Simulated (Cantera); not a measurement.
Cantera run, input and output.

```python
import numpy as np
import cantera as ct

gas = ct.Solution("gri30.yaml")


def delay(T, t_max=10):
    gas.TPX = T, 3200000, {'CH4': 1, 'O2': 1.33, 'N2': 5.01}
    reactor = ct.IdealGasReactor(gas, clone=False)
    net = ct.ReactorNet([reactor])
    net.rtol, net.atol = 1e-8, 1e-16
    while net.time < t_max:
        t_old, T_old = net.time, reactor.T
        net.step()
        if reactor.T > T + 400:  # ignition: a rise of 400 K
            return t_old + (T + 400 - T_old) / (reactor.T - T_old) * (net.time - t_old)
    return np.nan


taus = []
for T in [1125, 1200, 1275, 1350, 1425]:
    taus.append(delay(T))
    print(f"T0 = {T:6g} K   tau = {taus[-1]:.4e} s")

# d ln(tau) / d ln(k), from doubling and halving each rate constant
T, sens = 1125, []
for i in range(gas.n_reactions):
    gas.set_multiplier(2.0, i)
    up = delay(T)
    gas.set_multiplier(0.5, i)
    down = delay(T)
    gas.set_multiplier(1.0, i)
    sens.append((np.log(up / down) / np.log(4.0), gas.reaction(i).equation))
sens.sort(key=lambda x: -abs(x[0]))
print(f"sensitivities at {T} K")
for s, eq in sens[:10]:
    print(f"{s:8.3f}  {eq}")
```

Output:

```
T0 =   1125 K   tau = 3.7688e-03 s
T0 =   1200 K   tau = 1.4441e-03 s
T0 =   1275 K   tau = 6.1469e-04 s
T0 =   1350 K   tau = 2.8154e-04 s
T0 =   1425 K   tau = 1.3617e-04 s
sensitivities at 1125 K
   0.580  2 CH3 (+M) <=> C2H6 (+M)
  -0.538  CH3 + HO2 <=> CH3O + OH
  -0.367  CH2O + O2 <=> HCO + HO2
  -0.281  CH3 + O2 <=> CH2O + OH
  -0.242  CH3 + O2 <=> CH3O + O
  -0.186  CH2O + CH3 <=> CH4 + HCO
   0.184  2 HO2 <=> H2O2 + O2
   0.177  CH4 + H <=> CH3 + H2
  -0.112  H + O2 + N2 <=> HO2 + N2
  -0.100  CH3O + O2 <=> CH2O + HO2
```

Computed with Cantera and GRI-Mech 3.0 (53 species, 325 reactions). The pressure lies above the range GRI-Mech 3.0 was tuned for (to about 10 atm).
